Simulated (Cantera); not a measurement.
A freely propagating, adiabatic, planar premixed flame of CH₄ : O₂ : N₂ = 1 : 1.67 : 5 (molar parts), equivalence ratio 1.2, unburnt at 425 K and 405 Torr; mixture-averaged transport, grid criteria slope 0.08 and curve 0.16, no radiation.

Detailed kinetics in Cantera: GRI-Mech 3.0 (53 species, 325 reactions). Burning velocities carry a grid error of a few per cent, more on coarse grids.

### Question
Predict: laminar burning velocity; thermal thickness; peak x(H₂); peak x(H₂O₂); peak x(CH₂CO); peak x(CO).

### Answer
- laminar burning velocity: 105 cm/s
- thermal thickness: 0.521 mm
- peak x(H₂): 0.0463
- peak x(H₂O₂): 9.83e-6
- peak x(CH₂CO): 0.000217
- peak x(CO): 0.0802
